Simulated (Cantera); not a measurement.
A perfectly stirred reactor is fed with C2H4 : O2 : N2 = 0.006 : 0.0067 : 1 (molar parts), at 450 Torr; it is held at 1173 K, and followed from long to short residence time.

Detailed kinetics in Cantera: GRI-Mech 3.0 (53 species, 325 reactions). GRI-Mech 3.0 was tuned for natural gas; its chemistry of ethylene as a main component is partial and can be far from experiment.

x: mole fraction; the columns are a selection and need not sum to one.

```csv
τ (s),x C2H4,x O2,x CH2CO,x CH2O,x H2O
0.53,0.000855,0.000742,3.94e-5,7.60e-6,0.00336
0.24,0.00115,0.00106,5.57e-5,1.23e-5,0.00319
0.10,0.00157,0.00156,8.34e-5,2.09e-5,0.00292
0.046,(withheld),(withheld),(withheld),(withheld),(withheld)
0.021,0.00254,0.00280,0.000160,4.83e-5,0.00224
0.0092,0.00313,0.00355,0.000205,6.75e-5,0.00181
0.0041,0.00372,0.00428,0.000238,8.55e-5,0.00138
0.0018,0.00431,0.00499,0.000247,9.76e-5,0.000950
0.00081,0.00486,0.00561,0.000219,9.70e-5,0.000569
0.00036,0.00536,0.00613,(withheld),(withheld),(withheld)
0.00016,0.00577,0.00649,5.16e-5,2.96e-5,5.09e-5
```

Problem. Complete the blanks.

Solution. 
- 0.046, x C2H4: 0.00202
- 0.046, x O2: 0.00213
- 0.046, x CH2CO: 0.000118
- 0.046, x CH2O: 3.26e-5
- 0.046, x H2O: 0.00260
- 0.00036, x CH2CO: 0.000150
- 0.00036, x CH2O: 7.64e-5
- 0.00036, x H2O: 0.000255
